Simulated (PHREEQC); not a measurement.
PHREEQC input (ion-association model, wateq4f.dat):

```
SOLUTION_MASTER_SPECIES
  An  An-  0  An  62.0  # stands for a non-complexing anion
SOLUTION_SPECIES
  An- = An-
    -log_k 0
    -gamma 3.0 0
PHASES
  Fix_H+
    H+ = H+
    -log_k 0
SOLUTION 1
  temp 25
  units mmol/kgw
  pH 7 charge
  Cl 16
  Cu(2) 8
  Na 100
  An 100
END
SELECTED_OUTPUT 1
  -reset false
  -pH true
  -pe true
  -ionic_strength true
  -water true
  -totals Cl Cu Na Cu(1) Cu(2)
  -molalities Hfo_wOH Hfo_wOH2+ Hfo_wO- Hfo_sOH Hfo_sOH2+ Hfo_sO- Hfo_sOCu+ Hfo_wOCu+
  -saturation_indices Tenorite Atacamite Halite
USER_PUNCH 1
  -headings sigma psi
  10 PUNCH EDL("sigma", "Hfo"), EDL("psi", "Hfo")
PRINT
  -reset false
USE solution 1
SURFACE 1
  Hfo_wOH 0.00764045 600 3.4
  Hfo_sOH 0.000191011
EQUILIBRIUM_PHASES 1
  Fix_H+ -4 HAn 10
    -force_equality true
  O2(g) -0.68 10
END
# ... the last block is repeated for the other 12 points of pH, with NaOH or the acid as the point needs
```

Selected output (columns that matter, 13 of 13 rows; pH added in front):

```
pH	mu	Cl	Cu	Na	m_Hfo_wOH	m_Hfo_wOH2+	m_Hfo_wO-	m_Hfo_sOH	m_Hfo_sOH2+	si_Tenorite	si_Atacamite	si_Halite	sigma	psi
4	0.12577	0.016	0.0074647	0.1	0.00083925	0.0064365	2.5069e-06	2.058e-06	1.5784e-05	-2.1815	-2.3903	-4.6216	0.3304	0.14228
4.5	0.12072	0.016	0.005906	0.1	0.0014894	0.0042332	1.2005e-05	7.5391e-07	2.1428e-06	-1.2782	-1.0814	-4.6179	0.29881	0.13821
5	0.11635	0.015999	0.0035033	0.10293	0.0016948	0.001598	4.1178e-05	3.8402e-07	3.6209e-07	-0.5011	-0.0246	-4.6015	0.28635	0.13698
5.5	0.1148	0.015998	0.0020146	0.10573	0.0013579	0.0003753	0.00011255	2.2919e-07	6.3344e-08	0.2569	0.9928	-4.5882	0.29554	0.13893
6	0.11396	0.015998	0.0013165	0.10692	0.00084006	6.7191e-05	0.00024061	1.2664e-07	1.0129e-08	1.0534	2.0863	-4.5825	0.30792	0.14121
6.5	0.11356	0.015998	0.0010496	0.10768	0.00045323	1.1302e-05	0.00041639	6.5642e-08	1.6368e-09	1.845	3.17	-4.5789	0.30959	0.14157
7	0.11348	0.015998	0.00113	0.10859	0.00026679	2.3558e-06	0.00069216	3.9102e-08	3.4527e-10	2.5208	4.0218	-4.575	0.29231	0.13866
7.5	0.11366	0.015998	0.0015054	0.10991	0.0001869	6.9645e-07	0.001149	2.9014e-08	1.0812e-10	3.025	4.53	-4.5698	0.25286	0.13125
8	0.11405	0.015998	0.0021021	0.1116	0.0001535	3.0336e-07	0.0017794	2.6304e-08	5.1983e-11	3.3427	4.6654	-4.5634	0.19478	0.11797
8.5	0.11461	0.015998	0.00275	0.11312	0.00014054	1.8541e-07	0.0024403	2.7142e-08	3.5809e-11	3.5042	4.4881	-4.5579	0.13286	0.09877
9	0.11513	0.015998	0.0032815	0.11425	0.00013336	1.3677e-07	0.0029788	2.8752e-08	2.9488e-11	3.5881	4.1558	-4.5539	0.082222	0.075662
9.5	0.11555	0.015998	0.0036667	0.11506	0.00012819	1.1174e-07	0.003369	3.0183e-08	2.631e-11	3.6373	3.7539	-4.5511	0.045535	0.050262
10	0.11592	0.015998	0.0039456	0.11572	0.00012426	9.6861e-08	0.0036517	3.1347e-08	2.4435e-11	3.6691	3.3174	-4.5489	0.018959	0.023554
```

Along this series the solution becomes supersaturated in solids that the run did not let form, among them Tenorite, Atacamite. Complexes and solids missing from the database can't appear. The database's constant for dissolved Cu(OH)2 is higher than later reviews accept.
